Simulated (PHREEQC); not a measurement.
Leach liquor (model solution)

Solution (15 °C): 46 mmol/kgw H2SO4, 59 mmol/kgw ZnSO4 and 31 mmol/kgw Fe2(SO4)3. Closed to the air; pH follows from the charge balance.

The numbers come from PHREEQC with the ion-association model, phreeqc.dat.

Each row changes one thing in this solution. This is a speciation only: nothing precipitates in the calculation.

| case | pH | ionic strength (mol/kgw) | SO4-2 (mol/kgw) | HSO4- (mol/kgw) | FeSO4+ (mol/kgw) | Fe(SO4)2- (mol/kgw) | SI of Goethite (FeOOH) | SI of Hematite (Fe2O3) |
|---|---|---|---|---|---|---|---|---|
| as made | 1.50 | 0.265 | 0.0471 | 0.0431 | 0.0406 | 0.0105 | +1.54 | +5.04 |
| ZnSO4 from 0.059 to 0.0649 mol/kgw | 1.50 | 0.276 | 0.0486 | 0.0434 | 0.0405 | 0.0107 | +1.54 | +5.05 |
| ZnSO4 from 0.059 to 0.0118 mol/kgw | 1.46 | 0.181 | 0.0352 | 0.0396 | 0.0412 | 0.00933 | +1.51 | +4.99 |
| ZnSO4 left out | 1.45 | 0.160 | 0.0320 | 0.0385 | 0.0414 | 0.00894 | +1.50 | ? |
| temperature from 15 to 75 °C | ? | 0.241 | 0.0347 | 0.0670 | 0.0418 | 0.00893 | +3.96 | +10.12 |
| diluted 2-fold with water | 1.71 | 0.141 | 0.0288 | 0.0195 | 0.0224 | 0.00455 | +2.07 | +6.09 |
| 0.003 mol/kgw SrBr2 added | 1.49 | 0.272 | 0.0470 | 0.0428 | 0.0406 | 0.0104 | +1.54 | +5.04 |

Task: Some entries are withheld; supply them.

Result: 
- ZnSO4 left out, SI of Hematite (Fe2O3): +4.97
- temperature from 15 to 75 °C, pH: 1.78

Species that the database lacks are ignored. Some of these states are supersaturated (in Hematite (slow to form), Goethite (slow to form), Celestite, for instance). Away from 25 °C the constants follow the database's enthalpies or fits; those with neither stay at their 25 °C values.
